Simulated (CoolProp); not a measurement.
The fluid at 356.58 K and 6.69 MPa flows at 10 m/s in a round tube of 10 mm bore and 45 µm roughness, fully developed (64/Re and Nu = 3.66 if laminar; Colebrook and Gnielinski if turbulent). The same conditions are run with several fluids, on thermodynamics alone (safety and materials aside).

Model: reference Helmholtz-energy equation of state of each fluid (ammonia: Gao 2020; n-hexane: Thol 2019; n-nonane: Lemmon 2006; water: Wagner 2002; n-dodecane: Lemmon 2004), in CoolProp.

**Question.** Rank ammonia, n-hexane, n-nonane, water, n-dodecane by Reynolds number, highest first.

**Answer.** ammonia (651000), n-hexane (315000), water (285000), n-nonane (177000), n-dodecane (108000)

| fluid | Darcy friction factor | pressure drop (Pa/m) | heat-transfer coefficient (W/(m² K)) | mass flow (kg/h) |
|---|---|---|---|---|
| ammonia | 0.0296 | 74600 | 92100 | 1430 |
| n-hexane | 0.0298 | 90700 | 24300 | 1720 |
| n-nonane | 0.0300 | 101000 | 18300 | 1910 |
| water | 0.0298 | 145000 | 100000 | 2750 |
| n-dodecane | 0.0304 | 108000 | 14400 | 2000 |

Transport values come from each fluid's own correlations.
